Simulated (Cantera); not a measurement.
Charge: 1 mol SrF₂, 2.7 mol H₂O, 0.33 mol H₂, equilibrated at 0.320 Pa.

Cantera equilibrium calculation (NASA polynomials, part measured and part estimated; ideal gas, pure solids and liquids). Candidate condensed phases: H₂O, Sr, SrF₂, SrO, Sr(OH)₂; 28 gas species. Mutual solubility and eutectic melting of coexisting phases are not modelled. Equilibrium is a limit: real reactors are often held back by kinetics, nucleation or transport.

Q: What share of the Sr ends up in condensed phases as a function of T (K), at 1050, 1125, 1200, 1275, 1350, 1425, 1500, 1575, 1650, 1725, 1800, 1875?

A: 
| T (K) | Sr condensed (%) | as |
|---|---|---|
| 1050 | 100.0 | SrF₂(s) + SrO(s) |
| 1125 | 100.0 | SrF₂(s) + SrO(s) |
| 1200 | 100.0 | SrF₂(s) + SrO(s) |
| 1275 | 99.5 | SrF₂(s) + SrO(s) |
| 1350 | 95.0 | SrO(s) |
| 1425 | 92.2 | SrO(s) |
| 1500 | 88.7 | SrO(s) |
| 1575 | 84.3 | SrO(s) |
| 1650 | 79.0 | SrO(s) |
| 1725 | 71.7 | SrO(s) |
| 1800 | 59.4 | SrO(s) |
| 1875 | 32.7 | SrO(s) |
